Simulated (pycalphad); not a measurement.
CALPHAD calculation (pycalphad, COST 507 light-alloy database (1999)), 1 atm. The data set is of 1999 and partly superseded. Amounts are mole fractions of atoms.

Task: Give the equilibrium state of Hf-49.5C (at.%) at 675 K.

Result: fcc, fraction 0.999, with 49.5 C at.%; graphite, fraction 0.001, with 100 C at.%.

The fcc model also describes the rock-salt carbide or nitride (TiC, TiN, HfC).
